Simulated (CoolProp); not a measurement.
The fluid at 293.15 K and 0.948 MPa (stagnation) flows isentropically through a choked orifice. The same conditions are run with several fluids, on thermodynamics alone (safety and materials aside).

Computed with CoolProp (reference Helmholtz-energy equation of state of each fluid (sulfur hexafluoride: Guder 2009; R1123: Akasaka 2020; R13: Platzer 1990; oxygen: Schmidt 1985; hydrogen sulfide: Lemmon 2006)). The equations of Platzer and Polt are older, rougher fits.

```
fluid                throat to inlet pressure ratio  mass flux (kg/(m² s))  throat temperature (K)
-------------------  ------------------------------  ---------------------  ----------------------
sulfur hexafluoride                           0.597                   4800                   277.7
R1123                                         0.585                   3670                   271.5
R13                                           0.582                   4110                   271.2
oxygen                                        0.528                   2360                   244.2
hydrogen sulfide                              0.545                   2470                   251.6
```
